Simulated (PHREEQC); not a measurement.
Part of a PHREEQC output (ion-association model, wateq4f.dat) (species under 1e-09 mol/kgw left out):

```
Initial solution 1.

-----------------------------Solution composition------------------------------

	Elements           Molality       Moles

	Al                3.500e-03   3.500e-03
	C(4)              9.100e-03   9.100e-03
	K                 2.100e-02   2.100e-02
	Na                2.170e-02   2.170e-02

----------------------------Description of solution----------------------------

                                       pH  =  11.268      Charge balance
                                       pe  =   4.000
                        Activity of water  =   0.999
                 Ionic strength (mol/kgw)  =   4.398e-02
                       Mass of water (kg)  =   1.000e+00
                 Total alkalinity (eq/kg)  =   5.320e-02
                       Total CO2 (mol/kg)  =   9.100e-03
                       Temperature (°C)  =  60.00
                  Electrical balance (eq)  =   6.378e-13
 Percent error, 100*(Cat-|An|)/(Cat+|An|)  =   0.00
                               Iterations  =  11
                                  Total H  = 1.110479e+02
                                  Total O  = 5.556873e+01

----------------------------Distribution of species----------------------------

                                               Log       Log       Log    mole V
   Species          Molality    Activity  Molality  Activity     Gamma  cm³/mol

   OH-             2.122e-02   1.717e-02    -1.673    -1.765    -0.092     (0)
   H2O             5.551e+01   9.988e-01     1.744    -0.001     0.000     18.32
Al            3.500e-03
   Al(OH)4-        3.500e-03   2.865e-03    -2.456    -2.543    -0.087     (0)
   Al(OH)3         3.745e-09   3.783e-09    -8.427    -8.422     0.004     (0)
C(4)          9.100e-03
   CO3-2           5.083e-03   2.366e-03    -2.294    -2.626    -0.332     (0)
   NaCO3-          3.800e-03   3.139e-03    -2.420    -2.503    -0.083     (0)
   HCO3-           2.154e-04   1.779e-04    -3.667    -3.750    -0.083     (0)
   NaHCO3          1.454e-06   1.468e-06    -5.838    -5.833     0.004     (0)
   CO2             1.858e-09   1.877e-09    -8.731    -8.727     0.004     (0)
K             2.100e-02
   K+              2.100e-02   1.702e-02    -1.678    -1.769    -0.091     (0)
Na            2.170e-02
   Na+             1.790e-02   1.468e-02    -1.747    -1.833    -0.086     (0)
   NaCO3-          3.800e-03   3.139e-03    -2.420    -2.503    -0.083     (0)
   NaHCO3          1.454e-06   1.468e-06    -5.838    -5.833     0.004     (0)

------------------------------Saturation indices-------------------------------

  Phase               SI** log IAP   log K(333 K,   1 atm)

  Al(OH)3(a)       -3.12      5.64    8.76  Al(OH)3
  Boehmite         -0.78      5.64    6.41  AlOOH
  CO2(g)           -6.94     -8.73   -1.78  CO2
  Diaspore          0.66      5.64    4.98  AlOOH
  Gibbsite         -0.72      5.64    6.35  Al(OH)3
  H2(g)           -30.54    -33.82   -3.29  H2
  H2O(g)           -0.70     -0.00    0.70  H2O
  Nahcolite        -5.32     -5.58   -0.26  NaHCO3
  Natron           -6.20     -6.30   -0.10  Na2CO3:10H2O
  O2(g)           -11.57    -14.63   -3.06  O2
  Thermonatrite    -6.20     -6.29   -0.09  Na2CO3:H2O
  Trona            -9.70    -11.88   -2.18  NaHCO3:Na2CO3:2H2O

**For a gas, SI = log10(fugacity). Fugacity = pressure * phi / 1 atm.
  For ideal gases, phi = 1.
```

Question: What share of the Na does its main species hold, and what mean charge does dissolved Na carry?

Answer: Na+ holds 82 % of the Na; over all its species the charge per Na is 0.65.

No solid was allowed to form. At this temperature some constants are extrapolated from 25 °C, and those without enthalpy data are left unchanged. Rows of some solids may be left out of the saturation table. The pe isn't typed and stays at its default of 4, so the indices of metals, sulfur and redox gases mean little. Solids whose constants lack an enthalpy keep their 25 °C log K in the table.
